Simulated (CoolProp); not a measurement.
A single-stage vapour-compression cycle with the fluid: evaporating at 230.15 K (dew point), condensing at 280.15 K (bubble point), superheat 0 K, subcooling 5 K, compressor efficiency 0.7, no pressure losses. The same conditions are run with several fluids, on thermodynamics alone (safety and materials aside).

Computed with CoolProp (reference Helmholtz-energy equation of state of each fluid (chlorine: Thol 2021; R410A: Lemmon 2003; R1123: Akasaka 2020; R236FA: Pan 2012; hydrogen sulfide: Lemmon 2006; C3F8 (R218): Lemmon 2006)). Blends and air are pseudo-pure fits.

```tsv
fluid	cooling COP	pressure ratio	discharge temperature (K)	refrigerating effect (kJ/kg)	volumetric capacity (kJ/m³)
chlorine	2.67	6.89	425.9	249	630
R410A	2.65	6.53	334.4	201	1230
R1123	2.57	5.56	314.9	149	1630
R236FA	2.67	11.7	295.4	126	124
hydrogen sulfide	2.65	5.57	397.2	433	1820
C3F8 (R218)	2.32	6.82	280.1	61.6	480
```

The compression ends wet for: C3F8 (R218).
